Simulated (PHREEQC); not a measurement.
0.3 g of hydrous ferric oxide (600 m²/g; 0.2 weak and 0.005 strong sites per Fe, Dzombak-Morel constants, diffuse double layer) in 1 kg of water with 0.001 mol/kgw of an inert sodium salt and 9.9e-07 mol NaH2PO4, at 25 °C; the pH is set by adding NaOH or the inert anion's acid. O2 is buffered at 0.21 atm. CO2 from the air is kept out. Nothing may precipitate in this run.

Base run: PHREEQC, ion-association model, wateq4f.dat. Each further column changes one thing. The table gives surface potential ψ (mV).

```json
[
 {"pH": "4", "base": "209", "background salt from 0.001 to 0.0001 mol/kgw": "222", "oxide from 0.3 to 1.5 g/kgw": "206", "0.00028 mol/kgw NaAsO2 added": "196"},
 {"pH": "4.67", "base": "183", "background salt from 0.001 to 0.0001 mol/kgw": "194", "oxide from 0.3 to 1.5 g/kgw": "182", "0.00028 mol/kgw NaAsO2 added": "?"},
 {"pH": "6", "base": "119", "background salt from 0.001 to 0.0001 mol/kgw": "123", "oxide from 0.3 to 1.5 g/kgw": "119", "0.00028 mol/kgw NaAsO2 added": "115"},
 {"pH": "6.67", "base": "82", "background salt from 0.001 to 0.0001 mol/kgw": "84", "oxide from 0.3 to 1.5 g/kgw": "82", "0.00028 mol/kgw NaAsO2 added": "80"},
 {"pH": "7.33", "base": "45", "background salt from 0.001 to 0.0001 mol/kgw": "46", "oxide from 0.3 to 1.5 g/kgw": "45", "0.00028 mol/kgw NaAsO2 added": "44"},
 {"pH": "8.67", "base": "-33", "background salt from 0.001 to 0.0001 mol/kgw": "-33", "oxide from 0.3 to 1.5 g/kgw": "-32", "0.00028 mol/kgw NaAsO2 added": "-32"},
 {"pH": "9.33", "base": "-70", "background salt from 0.001 to 0.0001 mol/kgw": "-72", "oxide from 0.3 to 1.5 g/kgw": "-70", "0.00028 mol/kgw NaAsO2 added": "?"},
 {"pH": "10", "base": "-107", "background salt from 0.001 to 0.0001 mol/kgw": "-110", "oxide from 0.3 to 1.5 g/kgw": "-107", "0.00028 mol/kgw NaAsO2 added": "?"},
 {"pH": "11.33", "base": "-166", "background salt from 0.001 to 0.0001 mol/kgw": "-168", "oxide from 0.3 to 1.5 g/kgw": "?", "0.00028 mol/kgw NaAsO2 added": "-163"},
 {"pH": "12", "base": "-176", "background salt from 0.001 to 0.0001 mol/kgw": "?", "oxide from 0.3 to 1.5 g/kgw": "-175", "0.00028 mol/kgw NaAsO2 added": "-175"}
]
```

Some entries are withheld; supply them.


- 4.67, 0.00028 mol/kgw NaAsO2 added: 173
- 9.33, 0.00028 mol/kgw NaAsO2 added: -69
- 10, 0.00028 mol/kgw NaAsO2 added: -104
- 11.33, oxide from 0.3 to 1.5 g/kgw: -165
- 12, background salt from 0.001 to 0.0001 mol/kgw: -177

H3PO4, which wateq4f.dat lacks, is added to it with the constant of phreeqc.dat.
